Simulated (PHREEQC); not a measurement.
PHREEQC input (ion-association model, wateq4f.dat):

```
SOLUTION 1
  temp 20
  units mmol/kgw
  pH 7 charge
  I 1
  Li 1
END
```

Output (species under 1e-10 mol/kgw left out):

```
Initial solution 1.

-----------------------------Solution composition------------------------------

	Elements           Molality       Moles

	I                 1.000e-03   1.000e-03
	Li                1.000e-03   1.000e-03

----------------------------Description of solution----------------------------

                                       pH  =   7.084      Charge balance
                                       pe  =   4.000
                        Activity of water  =   1.000
                 Ionic strength (mol/kgw)  =   1.000e-03
                       Mass of water (kg)  =   1.000e+00
                 Total alkalinity (eq/kg)  =   8.634e-20
                       Temperature (°C)  =  20.00
                  Electrical balance (eq)  =  -3.803e-17
 Percent error, 100*(Cat-|An|)/(Cat+|An|)  =  -0.00
                               Iterations  =   3
                                  Total H  = 1.110124e+02
                                  Total O  = 5.550622e+01

----------------------------Distribution of species----------------------------

                                               Log       Log       Log    mole V
   Species          Molality    Activity  Molality  Activity     Gamma  cm³/mol

   OH-             8.530e-08   8.232e-08    -7.069    -7.085    -0.015     (0)
   H+              8.530e-08   8.247e-08    -7.069    -7.084    -0.015      0.00
   H2O             5.551e+01   1.000e+00     1.744    -0.000     0.000     18.05
I             1.000e-03
   I-              1.000e-03   9.653e-04    -3.000    -3.015    -0.015     (0)
Li            1.000e-03
   Li+             1.000e-03   9.659e-04    -3.000    -3.015    -0.015     (0)

------------------------------Saturation indices-------------------------------

  Phase               SI** log IAP   log K(293 K,   1 atm)

  H2(g)           -22.17    -25.30   -3.13  H2
  H2O(g)           -1.64     -0.00    1.64  H2O
  O2(g)           -40.58    -43.43   -2.85  O2

**For a gas, SI = log10(fugacity). Fugacity = pressure * phi / 1 atm.
  For ideal gases, phi = 1.
```

This is a speciation only: nothing precipitates in the calculation. Rows of some solids may be left out of the saturation table. The pe isn't typed and stays at its default of 4, so the indices of metals, sulfur and redox gases mean little.
